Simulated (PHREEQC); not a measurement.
TMAH is added in steps, without added water, to 1 kg of water holding 0.29 mmol/kgw H2S, 17 mmol/kgw NaHCO3 and 96 mmol/kgw NaAsO2, at 35 °C. The system is closed to oxygen. CO2 from the air is kept out. The run lets Arsenolite, Orpiment, Nahcolite, Natron precipitate or redissolve, and no other solid.

Base run: PHREEQC, ion-association model, wateq4f.dat. Each further column changes one thing. The table gives HCO3- (mol/kgw).

| TMAH added (mol) | base | metal-ligand complexes left out | all activity coefficients set to 1 | Davies equation for every ion | Debye-Hückel limiting law |
|---|---|---|---|---|---|
| 0 | 0.00652 | 0.00883 | 0.00595 | 0.00649 | 0.00637 |
| 0.001417 | 0.00610 | 0.00831 | 0.00556 | 0.00607 | 0.00595 |
| 0.003542 | 0.00545 | 0.00748 | 0.00496 | 0.00542 | 0.00530 |
| 0.004958 | 0.00499 | 0.00689 | 0.00454 | 0.00496 | 0.00485 |
| 0.007083 | 0.00427 | 0.00595 | 0.00388 | 0.00425 | 0.00414 |
| 0.0085 | 0.00378 | 0.00529 | 0.00342 | 0.00375 | 0.00365 |
| 0.009917 | 0.00327 | 0.00462 | 0.00296 | 0.00325 | 0.00315 |
| 0.01204 | 0.00250 | 0.00359 | 0.00225 | 0.00247 | 0.00239 |
| 0.01346 | 0.00199 | 0.00293 | 0.00178 | 0.00197 | 0.00190 |
| 0.01558 | 0.00130 | 0.00202 | 0.00114 | 0.00127 | 0.00123 |
| 0.017 | 0.000928 | 0.00154 | 0.000809 | 0.000906 | 0.000872 |

The polysulfide entries of wateq4f.dat were taken out for this run. (CH3)4N+ isn't in the database: it is added as a free cation with an ion size of 4 Å.
